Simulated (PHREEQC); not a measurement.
Part of a PHREEQC output (ion-association model, phreeqc.dat) (species under 1e-09 mol/kgw left out):

```
Initial solution 1.

-----------------------------Solution composition------------------------------

	Elements           Molality       Moles

	C(4)              1.900e-03   1.900e-03
	Cl                4.400e-02   4.400e-02
	Mg                2.200e-02   2.200e-02
	Na                1.900e-03   1.900e-03
	Si                4.000e-04   4.000e-04

----------------------------Description of solution----------------------------

                                       pH  =   7.427      Charge balance
                                       pe  =   4.000
    Specific Conductance (µS/cm,  68°C)  = 9898
                        Density (g/cm³)  =   0.98078
                               Volume (L)  =   1.02194
                        Activity of water  =   0.999
                 Ionic strength (mol/kgw)  =   6.725e-02
                       Mass of water (kg)  =   1.000e+00
                 Total alkalinity (eq/kg)  =   1.900e-03
                       Total CO2 (mol/kg)  =   1.900e-03
                       Temperature (°C)  =  68.00
                  Electrical balance (eq)  =   2.668e-10
 Percent error, 100*(Cat-|An|)/(Cat+|An|)  =   0.00
                               Iterations  =   6
                                  Total H  = 1.110158e+02
                                  Total O  = 5.551346e+01

----------------------------Distribution of species----------------------------

                                               Log       Log       Log    mole V
   Species          Molality    Activity  Molality  Activity     Gamma  cm³/mol

   OH-             5.037e-06   3.906e-06    -5.298    -5.408    -0.110     -3.78
   H+              4.507e-08   3.742e-08    -7.346    -7.427    -0.081      0.00
   H2O             5.551e+01   9.988e-01     1.744    -0.001     0.000     18.40
C(4)          1.900e-03
   HCO3-           1.526e-03   1.218e-03    -2.816    -2.914    -0.098     26.17
   MgHCO3+         2.357e-04   1.843e-04    -3.628    -3.734    -0.107      6.09
   CO2             9.045e-05   9.186e-05    -4.044    -4.037     0.007     36.65
   MgCO3           4.003e-05   4.065e-05    -4.398    -4.391     0.007    -17.09
   CO3-2           5.949e-06   2.413e-06    -5.226    -5.617    -0.392     -5.98
   NaHCO3          8.208e-07   8.336e-07    -6.086    -6.079     0.007      1.80
   NaCO3-          5.709e-07   4.501e-07    -6.243    -6.347    -0.103      0.34
Cl            4.400e-02
   Cl-             4.400e-02   3.429e-02    -1.357    -1.465    -0.108     18.14
Mg            2.200e-02
   Mg+2            2.169e-02   9.123e-03    -1.664    -2.040    -0.376    -22.70
   MgHCO3+         2.357e-04   1.843e-04    -3.628    -3.734    -0.107      6.09
   MgCO3           4.003e-05   4.065e-05    -4.398    -4.391     0.007    -17.09
   MgOH+           3.253e-05   2.632e-05    -4.488    -4.580    -0.092     (0)
Na            1.900e-03
   Na+             1.899e-03   1.505e-03    -2.722    -2.822    -0.101      0.18
   NaHCO3          8.208e-07   8.336e-07    -6.086    -6.079     0.007      1.80
   NaCO3-          5.709e-07   4.501e-07    -6.243    -6.347    -0.103      0.34
Si            4.000e-04
   H4SiO4          3.936e-04   3.998e-04    -3.405    -3.398     0.007     49.77
   H3SiO4-         6.380e-06   4.988e-06    -5.195    -5.302    -0.107     28.08

------------------------------Saturation indices-------------------------------

  Phase               SI** log IAP   log K(341 K,   1 atm)

  Chalcedony       -0.28     -3.40   -3.12  SiO2
  Chrysotile        4.13     31.64   27.52  Mg3Si2O5(OH)4
  CO2(g)           -2.20     -4.04   -1.83  CO2
  H2(g)           -23.03    -26.17   -3.14  H2
  H2O(g)           -0.55     -0.00    0.55  H2O
  Halite           -5.89     -4.29    1.60  NaCl
  O2(g)           -24.84    -27.92   -3.08  O2
  Quartz            0.03     -3.40   -3.43  SiO2
  Sepiolite         0.66     15.43   14.77  Mg2Si3O7.5OH:3H2O
  Sepiolite(d)     -3.23     15.43   18.66  Mg2Si3O7.5OH:3H2O
  SiO2(a)          -0.99     -3.40   -2.40  SiO2
  Talc              7.73     24.85   17.12  Mg3Si4O10(OH)2

**For a gas, SI = log10(fugacity). Fugacity = pressure * phi / 1 atm.
  For ideal gases, phi = 1.
```

Problem. What share of the Mg does its main species hold, and what mean charge does dissolved Mg carry?

Solution. Mg+2 holds 99 % of the Mg; over all its species the charge per Mg is 1.98.

This is a speciation only: nothing precipitates in the calculation. Species that the database lacks are ignored. Away from 25 °C the constants follow the database's enthalpies or fits; those with neither stay at their 25 °C values. Rows of some solids may be left out of the saturation table. The pe isn't typed and stays at its default of 4, so the indices of metals, sulfur and redox gases mean little. Solids whose constants lack an enthalpy keep their 25 °C log K in the table.
